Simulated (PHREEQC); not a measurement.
Predominance of Mn at 25 °C: total Mn 2e-06 mol/kgw, in an inert sodium salt; pH is set by adding NaOH or an inert acid, and the ionic strength runs from 0.0010 to 0.40 mol/kgw over the map. No CO2 enters from the air. The second axis is log10 of total C(4) in mol/kgw; Mn is present as Mn(2), closed to oxygen. Solids allowed: Rhodochrosite, Pyrochroite. Others were left out.  Each point names the form that holds most of the Mn.

Computed with PHREEQC (ion-association model, wateq4f.dat).

**Question.** Which form predominates at each of these points? (1) pH 12, log total C(4) -5.17; (2) pH 8.67, log total C(4) -1; (3) pH 12, log total C(4) -5.58; (4) pH 2, log total C(4) -6; (5) pH 12, log total C(4) -1.

**Answer.** (1) Pyrochroite (solid); (2) Rhodochrosite (solid); (3) Pyrochroite (solid); (4) Mn+2; (5) Rhodochrosite (solid).

Phases and species missing from the database can't appear, and slow reactions may keep a real system off this map.
